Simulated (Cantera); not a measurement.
Predominance diagram of V at 1227 °C against the partial pressures of O2 and N2 (log10, bar). Cantera with NASA thermochemical tables; ideal gases at 1 bar, condensed phases pure. Candidates: V(s), VN(s), VO(s), V2O3(s), V2O4(s), V2O5(l). Only these pure phases compete in this equilibrium. VN, VO: taken at fixed stoichiometry. Not in the tables: V3O5 to V6O13, V2N.

```
log p(N2) \ log p(O2)
        columns: -20, -18.7, -17.3, -16, -14.7, -13.3, -12, -10.7, -9.3, -8, -6.7, -5.3, -4, -2.7, -1.3, 0
      0  A A A A B B B B B B C C C C D D
   -1.3  A A A B B B B B B B C C C C D D
   -2.6  A A E B B B B B B B C C C C D D
   -3.9  A E E B B B B B B B C C C C D D
   -5.2  E E E B B B B B B B C C C C D D
   -6.5  E E E B B B B B B B C C C C D D
   -7.8  E E E B B B B B B B C C C C D D
   -9.1  E E E B B B B B B B C C C C D D
  -10.4  E E E B B B B B B B C C C C D D
  -11.7  E E E B B B B B B B C C C C D D
    -13  E E E B B B B B B B C C C C D D
```

A: VN(s); B: V2O3(s); C: V2O4(s); D: V2O5(l); E: VO(s).
